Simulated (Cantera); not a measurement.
Predominance diagram of Ca at 1175 K against the partial pressures of O2 and Cl2 (log10, bar). Cantera with NASA thermochemical tables; ideal gases at 1 bar, condensed phases pure. Candidates: Ca(l), CaCl2(l), CaO(s). Only these pure phases compete in this equilibrium. Not in the tables: oxide halides.

```
log p(Cl2) \ log p(O2)
        columns: -36, -33.6, -31.2, -28.8, -26.4, -24, -21.6, -19.2, -16.8, -14.4, -12, -9.6, -7.2, -4.8, -2.4, 0
      0  A A A A A A A A A A A A A A A A
   -4.1  A A A A A A A A A A A A A A A A
   -8.2  A A A A A A A A A A A A A B B B
  -12.4  A A A A A A A A A B B B B B B B
  -16.5  A A A A A A B B B B B B B B B B
  -20.6  A A B B B B B B B B B B B B B B
  -24.8  B B B B B B B B B B B B B B B B
  -28.9  B B B B B B B B B B B B B B B B
    -33  B B B B B B B B B B B B B B B B
```

A: CaCl2(l); B: CaO(s).
